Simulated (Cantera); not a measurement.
Charge: 1 mol CHF3, 0.041 mol HCl, 3.1 mol H2, held at 133 Pa.

Method: chemical equilibrium by Gibbs-energy minimisation in Cantera with the NASA 1993 tables (ideal gas, pure condensed phases). Candidate condensed phases: C, C6H6, C7H8, C8H18; 118 gas species. The numbers say what is thermodynamically allowed, not how fast it happens. All values below are at 2523 K.

Base state: HF 0.485, H 0.323, H2 0.180, Cl 0.00372, HCl 0.00294, C2H2 (acetylene) 0.00214, F 0.00193, C3 0.000531 (mole fractions); condensed: C(graphite).

Question: What changes in the equilibrium state with this change: H2 from 3.1 to 0.38 mol?

Answer: 
```csv
species,before,after
HF,0.485,0.598
F,0.00193,0.356
CF2,4.81e-7,0.0164
H,0.323,0.00216
H2,0.180,8.02e-6
CF,6.76e-5,0.0125
Cl,0.00372,0.0136
C2H2 (acetylene),0.00214,9.55e-8
CF3,<1e-9,1.86e-5
"C(graphite), mol",0.958,0.908
```
